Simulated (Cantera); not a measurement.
Predominance diagram of Ti at 702 °C against the partial pressures of O2 and N2 (log10, bar). Cantera with NASA thermochemical tables; ideal gases at 1 bar, condensed phases pure. Candidates: Ti(α), TiN(s), TiO(s), TiO2(rutile), Ti2O3(s), Ti3O5(s), Ti4O7(s). Only these pure phases compete in this equilibrium. TiN, TiO: taken at fixed stoichiometry. Not in the tables: Magnéli phases beyond Ti4O7, Ti2N.

Question: Which phase is stable at these pairs, and which metal-bearing vapour leads over it? (-24.6, -1.7); (-8.7, -7); (-23.2, -3); (-10.2, 1); (-26.1, -9.7); (-29, -8.3); (-11.6, -9.7)

Answer: 
```
log p(O2)  log p(N2)         phase  chief vapour  log p (bar)
---------  ---------  ------------  ------------  -----------
-24.6           -1.7  TiO2(rutile)          TiO2        -23.7
-8.7              -7  TiO2(rutile)          TiO2        -23.7
-23.2             -3  TiO2(rutile)          TiO2        -23.7
-10.2              1  TiO2(rutile)          TiO2        -23.7
-26.1           -9.7  TiO2(rutile)          TiO2        -23.7
-29             -8.3  TiO2(rutile)          TiO2        -23.7
-11.6           -9.7  TiO2(rutile)          TiO2        -23.7
```
